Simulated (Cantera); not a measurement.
Cantera with NASA thermochemical tables; ideal gases at 1 bar, condensed phases pure. Values are per mole of reaction as written; species without (g) are pure solids or liquids, kept so even where they would boil at 1 bar. NbO: taken at fixed stoichiometry.

Problem. Between 1148 and 1748 K, where is each reaction favourable under standard conditions?
- 2 NbO2(g) + H2(g) = 2 NbO + 2 OH(g)
- 2 NbO2(g) + 2 H(g) = 2 NbO + H2O2(g)

Solution. 
- 2 NbO2(g) + H2(g) = 2 NbO + 2 OH(g): ΔG° is -127 kJ at 1148 K and -18 kJ at 1748 K; it stays negative (K > 1). ΔH° is -324 kJ and ΔS° -175 J/K at 1748 K.
- 2 NbO2(g) + 2 H(g) = 2 NbO + H2O2(g): ΔG° is -497 kJ at 1148 K and -233 kJ at 1748 K; it stays negative (K > 1). ΔH° is -992 kJ and ΔS° -434 J/K at 1748 K.
